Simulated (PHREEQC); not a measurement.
A made-up water analysis in mg/L, 70 °C, pH 6.61, pe 0.5: Na 1440; K 2.1; Ca 373; Mg 80; Cl 2870; S(6) as SO4 352; Alkalinity as HCO3 30.7; Zn 16.2; Li 0.301; Si as SiO2 1.66; Ba 2.75.

Valence states are taken as typed.

Computed with PHREEQC (ion-association model, phreeqc.dat).

* **ionic strength**: 0.100 mol/kgw
* **specific conductance**: 19500 µS/cm
* **density**: 0.982 g/cm³
* **charge-balance error**: -0.2 %

```tsv
species	molality	activity	log γ
Cl-	0.0813	0.0609	-0.126
Na+	0.0626	0.0481	-0.115
Ca+2	0.00876	0.00314	-0.445
Mg+2	0.00279	0.00105	-0.426
SO4-2	0.00228	0.000779	-0.466
CaSO4	0.000570	0.000584	0.010
MgSO4	0.000511	0.000522	0.010
HCO3-	0.000446	0.000344	-0.112
NaSO4-	0.000311	0.000240	-0.112
CO2	0.000168	0.000172	0.010
Zn+2	0.000156	5.37e-5	-0.462
ZnCl+	6.57e-5	4.94e-5	-0.124
K+	5.34e-5	3.98e-5	-0.127
Li+	4.34e-5	3.39e-5	-0.108
H4SiO4	2.77e-5	2.83e-5	0.010
CaHCO3+	2.47e-5	1.92e-5	-0.108
```

This is a speciation only: nothing precipitates in the calculation. Examples of supersaturated solids here: Barite. Others may be too. Constants without temperature data keep their 25 °C values here.
